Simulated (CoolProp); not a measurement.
CHF3 (R23) at 136.72 K and 1.15 MPa is throttled through a valve to 0.353 MPa with no heat exchange. Each further row changes one setting.

The numbers come from the reference Helmholtz-energy equation of state, Penoncello 2003 in CoolProp.

```tsv
case	temperature change (K)
as stated	+0.3
outlet pressure 0.106 MPa	+0.4
outlet pressure 0.459 MPa	+0.3
```
